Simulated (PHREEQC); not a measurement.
Consider water at 25 °C with 0.025 mol SrCl2 and 0.029 mol Al2(SO4)3 per kg of water. Closed to the air; pH follows from the charge balance.

Computed with PHREEQC (ion-association model, phreeqc.dat).

Precipitation was switched off in this run.

Problem. Order these Al species by the share of Al that they hold, largest first: AlSO4+, Al+3, AlOH+2, Al(SO4)2-.

Solution. AlSO4+ (68 %), Al+3 (16 %), Al(SO4)2- (15 %), AlOH+2 (0.50 %)

Problem. Order these S species by the share of S that they hold, largest first: AlSO4+, SO4-2, Al(SO4)2-, SrSO4, HSO4-.

Solution. AlSO4+ (45 %), SO4-2 (26 %), Al(SO4)2- (20 %), SrSO4 (8.7 %), HSO4- (0.14 %)

The pH is 3.85 and the ionic strength 0.172 mol/kgw. Saturation is exceeded, for instance for Celestite, Gibbsite (slow to form); the values hold only as long as no solid forms.
